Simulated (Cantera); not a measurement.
## Roasting and sulfation: FeS2 + O2 + CO2

Charge: 1 mol FeS2, 5.6 mol O2, 0.12 mol CO2.

Equilibrium computed with Cantera from the NASA thermochemical tables; the gas is ideal and each condensed phase is pure. Candidate condensed phases: C, Fe, Fe(CO)5, FeO, FeS, FeSO4, FeS2, Fe2O3, Fe2(SO4)3, Fe3O4, S; 25 gas species. The numbers say what is thermodynamically allowed, not how fast it happens.

Stable condensed phases:

```
T in °C \ P in Pa
            1000    3500   13000   45000  160000  560000 2000000
   1500        A       A       A       A       A       B       B
   1425        A       A       A       A       B       B       B
   1350        A       A       A       B       B       B       B
   1275        A       B       B       B       B       B       B
   1200        B       B       B       B       B       B       B
   1125        B       B       B       B       B       B       B
   1050        B       B       B       B       B       B       B
    975        B       B       B       B       B       B       B
    900        B       B       B       B       B       B       B
    825        B       B       B       B       B       B       C
    750        B       B       B       B       B       C       C
    675        B       B       B       D       C       C       C
    600        B       B       C       C       C       C       C
    525        C       C       C       C       C       C       C
```

A: Fe3O4; B: Fe2O3; C: Fe2(SO4)3; D: Fe2O3 + Fe2(SO4)3.
